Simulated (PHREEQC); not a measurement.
Part of a PHREEQC output (ion-association model, wateq4f.dat) (species under 1e-09 mol/kgw left out):

```
Initial solution 1.

-----------------------------Solution composition------------------------------

	Elements           Molality       Moles

	Cl                4.260e-02   4.260e-02
	Fe(3)             2.200e-03   2.200e-03
	Na                1.960e-02   1.960e-02
	Ni                1.800e-02   1.800e-02
	S(6)              9.800e-03   9.800e-03

----------------------------Description of solution----------------------------

                                       pH  =   3.125      Charge balance
                                       pe  =   4.000
                        Activity of water  =   0.998
                 Ionic strength (mol/kgw)  =   7.569e-02
                       Mass of water (kg)  =   1.000e+00
                 Total alkalinity (eq/kg)  =  -4.400e-03
                       Temperature (°C)  =  25.00
                  Electrical balance (eq)  =   1.301e-15
 Percent error, 100*(Cat-|An|)/(Cat+|An|)  =   0.00
                               Iterations  =  10
                                  Total H  = 1.110147e+02
                                  Total O  = 5.554653e+01

----------------------------Distribution of species----------------------------

                                               Log       Log       Log    mole V
   Species          Molality    Activity  Molality  Activity     Gamma  cm³/mol

   H+              8.959e-04   7.497e-04    -3.048    -3.125    -0.077      0.00
   H2O             5.551e+01   9.985e-01     1.744    -0.001     0.000     18.07
Cl            4.260e-02
   Cl-             4.179e-02   3.278e-02    -1.379    -1.484    -0.105     (0)
   NiCl+           6.131e-04   4.887e-04    -3.212    -3.311    -0.098     (0)
   FeCl+2          7.322e-05   3.006e-05    -4.135    -4.522    -0.387     (0)
   NiCl2           5.716e-05   5.816e-05    -4.243    -4.235     0.008     (0)
   FeCl2+          5.522e-06   4.402e-06    -5.258    -5.356    -0.098     (0)
   FeCl3           1.418e-08   1.443e-08    -7.848    -7.841     0.008     (0)
Fe(3)         2.200e-03
   FeSO4+          9.618e-04   7.699e-04    -3.017    -3.114    -0.097     (0)
   FeOH+2          6.361e-04   2.612e-04    -3.196    -3.583    -0.387     (0)
   Fe+3            1.510e-04   3.037e-05    -3.821    -4.518    -0.696     (0)
   Fe(OH)2+        1.431e-04   1.152e-04    -3.844    -3.939    -0.094     (0)
   FeCl+2          7.322e-05   3.006e-05    -4.135    -4.522    -0.387     (0)
   Fe2(OH)2+4      6.907e-05   1.836e-06    -4.161    -5.736    -1.575     (0)
   Fe(SO4)2-       4.886e-05   3.895e-05    -4.311    -4.410    -0.098     (0)
   Fe3(OH)4+5      1.279e-05   4.419e-08    -4.893    -7.355    -2.462     (0)
   FeCl2+          5.522e-06   4.402e-06    -5.258    -5.356    -0.098     (0)
   FeHSO4+2        3.828e-06   1.546e-06    -5.417    -5.811    -0.394     (0)
   Fe(OH)3         1.942e-08   1.977e-08    -7.712    -7.704     0.008     (0)
   FeCl3           1.418e-08   1.443e-08    -7.848    -7.841     0.008     (0)
Na            1.960e-02
   Na+             1.938e-02   1.548e-02    -1.713    -1.810    -0.097     (0)
   NaSO4-          2.229e-04   1.794e-04    -3.652    -3.746    -0.094     (0)
Ni            1.800e-02
   Ni+2            1.470e-02   5.935e-03    -1.833    -2.227    -0.394     (0)
   NiSO4           2.630e-03   2.676e-03    -2.580    -2.573     0.008     (0)
   NiCl+           6.131e-04   4.887e-04    -3.212    -3.311    -0.098     (0)
   NiCl2           5.716e-05   5.816e-05    -4.243    -4.235     0.008     (0)
   Ni(SO4)2-2      8.228e-07   3.322e-07    -6.085    -6.479    -0.394     (0)
   NiOH+           1.369e-09   1.091e-09    -8.864    -8.962    -0.098     (0)
S(6)          9.800e-03
   SO4-2           5.670e-03   2.312e-03    -2.246    -2.636    -0.390     (0)
   NiSO4           2.630e-03   2.676e-03    -2.580    -2.573     0.008     (0)
   FeSO4+          9.618e-04   7.699e-04    -3.017    -3.114    -0.097     (0)
   NaSO4-          2.229e-04   1.794e-04    -3.652    -3.746    -0.094     (0)
   HSO4-           2.120e-04   1.685e-04    -3.674    -3.773    -0.100     (0)
   Fe(SO4)2-       4.886e-05   3.895e-05    -4.311    -4.410    -0.098     (0)
   FeHSO4+2        3.828e-06   1.546e-06    -5.417    -5.811    -0.394     (0)
   Ni(SO4)2-2      8.228e-07   3.322e-07    -6.085    -6.479    -0.394     (0)

------------------------------Saturation indices-------------------------------

  Phase               SI** log IAP   log K(298 K,   1 atm)

  Bunsenite        -8.43      4.02   12.45  NiO
  Fe(OH)2.7Cl.3     6.51      3.47   -3.04  Fe(OH)2.7Cl0.3
  Fe(OH)3(a)       -0.04      4.86    4.89  Fe(OH)3
  Goethite          5.86      4.86   -1.00  FeOOH
  H2(g)           -14.25    -17.40   -3.15  H2
  H2O(g)           -1.51     -0.00    1.51  H2O
  Halite           -4.88     -3.29    1.58  NaCl
  Hematite         13.72      9.71   -4.01  Fe2O3
  Jarosite-Na       3.39     -1.89   -5.28  NaFe3(SO4)2(OH)6
  JarositeH         2.19     -3.20   -5.39  (H3O)Fe3(SO4)2(OH)6
  Maghemite         3.33      9.71    6.39  Fe2O3
  Mirabilite       -5.15     -6.26   -1.11  Na2SO4:10H2O
  Morenosite       -2.51     -4.87   -2.36  NiSO4:7H2O
  Ni(OH)2          -6.78      4.02   10.80  Ni(OH)2
  Ni4(OH)6SO4     -24.80      7.20   32.00  Ni4(OH)6SO4
  O2(g)           -54.69    -57.58   -2.89  O2
  Retgersite       -2.83     -4.87   -2.04  NiSO4:6H2O
  Thenardite       -6.08     -6.26   -0.18  Na2SO4

**For a gas, SI = log10(fugacity). Fugacity = pressure * phi / 1 atm.
  For ideal gases, phi = 1.
```

Question: What share of the Fe does its main species hold, and what mean charge does dissolved Fe carry?

Answer: FeSO4+ holds 44 % of the Fe; over all its species the charge per Fe is 1.49.

No solid was allowed to form. Examples of supersaturated solids here: Jarosite-Na, Hematite (slow to form). Others may be too. Rows of some solids may be left out of the saturation table. The pe isn't typed and stays at its default of 4, so the indices of metals, sulfur and redox gases mean little.
